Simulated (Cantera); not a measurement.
Source: NASA polynomial tables (part measured, part estimated), evaluated in Cantera. Values are per mole of reaction as written; species without (g) are pure solids or liquids, kept so even where they would boil at 1 bar.

Q: Between 2400 and 3000 K, where is each reaction favourable under standard conditions?
- B2O2(g) + 2 NO(g) → 2 B + 2 NO2(g)

A: 
- B2O2(g) + 2 NO(g) → 2 B + 2 NO2(g): ΔG° is 751 kJ at 2400 K and 821 kJ at 3000 K; it stays positive (K < 1). ΔH° is 479 kJ and ΔS° -114 J/K at 3000 K.
